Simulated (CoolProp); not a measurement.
A single-stage vapour-compression cycle with the fluid: evaporating at 193.15 K (dew point), condensing at 220.15 K (bubble point), superheat 2 K, subcooling 0 K, compressor efficiency 0.65, no pressure losses. The same conditions are run with several fluids, on thermodynamics alone (safety and materials aside).

Model: reference Helmholtz-energy equation of state of each fluid (nitrous oxide: Lemmon 2006; propane: Lemmon 2009; propylene: Lemmon 2013; ethylene: Smukala 2000; ethane: Bücker 2006; CHF3 (R23): Penoncello 2003), in CoolProp.

```json
[
 {"fluid": "nitrous oxide", "cooling COP": "3.99", "pressure ratio": "___", "discharge temperature (K)": "294.7", "refrigerating effect (kJ/kg)": "___", "volumetric capacity (kJ/m³)": "___"},
 {"fluid": "propane", "cooling COP": "4.21", "pressure ratio": "4.68", "discharge temperature (K)": "265.9", "refrigerating effect (kJ/kg)": "407", "volumetric capacity (kJ/m³)": "___"},
 {"fluid": "propylene", "cooling COP": "4.18", "pressure ratio": "4.51", "discharge temperature (K)": "___", "refrigerating effect (kJ/kg)": "417", "volumetric capacity (kJ/m³)": "191"},
 {"fluid": "ethylene", "cooling COP": "3.94", "pressure ratio": "2.82", "discharge temperature (K)": "271.1", "refrigerating effect (kJ/kg)": "378", "volumetric capacity (kJ/m³)": "2400"},
 {"fluid": "ethane", "cooling COP": "4.08", "pressure ratio": "3.14", "discharge temperature (K)": "265.6", "refrigerating effect (kJ/kg)": "411", "volumetric capacity (kJ/m³)": "___"},
 {"fluid": "CHF3 (R23)", "cooling COP": "___", "pressure ratio": "3.72", "discharge temperature (K)": "___", "refrigerating effect (kJ/kg)": "205", "volumetric capacity (kJ/m³)": "1050"}
]
```

Q: What belongs in the gaps?

A: 
- nitrous oxide, pressure ratio: 3.51
- nitrous oxide, refrigerating effect (kJ/kg): 319
- nitrous oxide, volumetric capacity (kJ/m³): 1470
- propane, volumetric capacity (kJ/m³): 145
- propylene, discharge temperature (K): 272.7
- ethane, volumetric capacity (kJ/m³): 1260
- CHF3 (R23), cooling COP: 4.04
- CHF3 (R23), discharge temperature (K): 275.5
